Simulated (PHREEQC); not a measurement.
Part of a PHREEQC output (ion-association model, phreeqc.dat) (species under 1e-09 mol/kgw left out):

```
Initial solution 1.

-----------------------------Solution composition------------------------------

	Elements           Molality       Moles

	Cl                1.860e-01   1.860e-01
	Mg                9.300e-02   9.300e-02
	Na                1.560e-03   1.560e-03
	S(6)              7.800e-04   7.800e-04
	Si                6.500e-05   6.500e-05

----------------------------Description of solution----------------------------

                                       pH  =   6.261      Charge balance
                                       pe  =   4.000
    Specific Conductance (µS/cm,  35°C)  = 20427
                        Density (g/cm³)  =   1.00141
                               Volume (L)  =   1.00756
                        Activity of water  =   0.995
                 Ionic strength (mol/kgw)  =   2.792e-01
                       Mass of water (kg)  =   1.000e+00
                 Total alkalinity (eq/kg)  =  -1.976e-17
                       Temperature (°C)  =  35.00
                  Electrical balance (eq)  =  -2.342e-12
 Percent error, 100*(Cat-|An|)/(Cat+|An|)  =  -0.00
                               Iterations  =   5
                                  Total H  = 1.110127e+02
                                  Total O  = 5.550960e+01

----------------------------Distribution of species----------------------------

                                               Log       Log       Log    mole V
   Species          Molality    Activity  Molality  Activity     Gamma  cm³/mol

   H+              7.018e-07   5.489e-07    -6.154    -6.261    -0.107      0.00
   OH-             5.613e-08   3.792e-08    -7.251    -7.421    -0.170     -3.03
   H2O             5.551e+01   9.952e-01     1.744    -0.002     0.000     18.12
Cl            1.860e-01
   Cl-             1.860e-01   1.277e-01    -0.730    -0.894    -0.163     18.75
Mg            9.300e-02
   Mg+2            9.247e-02   2.896e-02    -1.034    -1.538    -0.504    -21.09
   MgSO4           5.251e-04   5.599e-04    -3.280    -3.252     0.028      6.17
   MgOH+           6.141e-07   4.568e-07    -6.212    -6.340    -0.129     (0)
Na            1.560e-03
   Na+             1.559e-03   1.137e-03    -2.807    -2.944    -0.137     -0.41
   NaSO4-          5.391e-07   3.894e-07    -6.268    -6.410    -0.141     18.07
S(6)          7.800e-04
   MgSO4           5.251e-04   5.599e-04    -3.280    -3.252     0.028      6.17
   SO4-2           2.544e-04   6.429e-05    -3.595    -4.192    -0.597     17.54
   NaSO4-          5.391e-07   3.894e-07    -6.268    -6.410    -0.141     18.07
   HSO4-           5.886e-09   4.303e-09    -8.230    -8.366    -0.136     41.30
Si            6.500e-05
   H4SiO4          6.496e-05   6.928e-05    -4.187    -4.159     0.028     51.34
   H3SiO4-         3.742e-08   2.579e-08    -7.427    -7.589    -0.162     28.64

------------------------------Saturation indices-------------------------------

  Phase               SI** log IAP   log K(308 K,   1 atm)

  Chalcedony       -0.72     -4.16   -3.44  SiO2
  Chrysotile       -6.37     24.63   31.00  Mg3Si2O5(OH)4
  H2(g)           -20.59    -23.71   -3.12  H2
  H2O(g)           -1.26     -0.00    1.26  H2O
  Halite           -5.42     -3.84    1.58  NaCl
  O2(g)           -38.88    -41.84   -2.96  O2
  Quartz           -0.32     -4.16   -3.84  SiO2
  Sepiolite        -6.02      9.49   15.51  Mg2Si3O7.5OH:3H2O
  Sepiolite(d)     -9.17      9.49   18.66  Mg2Si3O7.5OH:3H2O
  SiO2(a)          -1.52     -4.16   -2.63  SiO2
  Talc             -3.98     16.32   20.30  Mg3Si4O10(OH)2

**For a gas, SI = log10(fugacity). Fugacity = pressure * phi / 1 atm.
  For ideal gases, phi = 1.
```

Q: What share of the S does its main species hold, and what mean charge does dissolved S carry?

A: MgSO4 holds 67 % of the S; over all its species the charge per S is -0.65.

This is a speciation only: nothing precipitates in the calculation. Rows of some solids may be left out of the saturation table. The pe isn't typed and stays at its default of 4, so the indices of metals, sulfur and redox gases mean little. Solids whose constants lack an enthalpy keep their 25 °C log K in the table.
